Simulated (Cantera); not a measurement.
Charge: 1 mol HMDSO, a varied amount of CO2, held at 17.0 Pa.

Method: chemical equilibrium by Gibbs-energy minimisation in Cantera with the NASA 1993 tables (ideal gas, pure condensed phases). Candidate condensed phases: C, C6H6, C7H8, C8H18, H2O, Si, SiC, SiO2; 123 gas species. The feed counts by its element totals alone. Mutual solubility and eutectic melting of coexisting phases are not modelled. The tables hold silica as quartz up to 1696 K and as liquid above; real silica turns to tridymite and cristobalite and melts near 1996 K. Equilibrium is a limit: real reactors are often held back by kinetics, nucleation or transport.

Stable condensed phases, one row left out:

```
T in K \ n(CO2) in mol
         2.5 3.1 3.7 4.5 5.5 6.6   8 9.7  12  14  17  21  25
   1223    A   B   B   B   B   C   D   E   E   E   E   E   E
   1173    D   D   D   D   D   D   D   E   E   E   E   E   E
   1148    D   D   D   D   D   D   D   E   E   E   E   E   E
   1123    D   D   D   D   D   D   D   E   E   E   E   E   E
   1098    D   D   D   D   D   D   D   E   E   E   E   E   E
   1073    D   D   D   D   D   D   D   E   E   E   E   E   E
   1048    D   D   D   D   D   D   D   E   E   E   E   E   E
   1023    D   D   D   D   D   D   D   E   E   E   E   E   E
    998    D   D   D   D   D   D   D   E   E   E   E   E   E
    973    D   D   D   D   D   D   D   E   E   E   E   E   E
    948    D   D   D   D   D   D   D   E   E   E   E   E   E
    923    D   D   D   D   D   D   D   E   E   E   E   E   E
    898    D   D   D   D   D   D   D   E   E   E   E   E   E
```

A: C + SiC; B: SiC + SiO2; C: C + SiC + SiO2; D: C + SiO2; E: SiO2.

Problem. Give the row for 1198 K.

Solution. 2.5: C + SiC + SiO2; 3.1: C + SiC + SiO2; 3.7: C + SiO2; 4.5: C + SiO2; 5.5: C + SiO2; 6.6: C + SiO2; 8: C + SiO2; 9.7: SiO2; 12: SiO2; 14: SiO2; 17: SiO2; 21: SiO2; 25: SiO2.
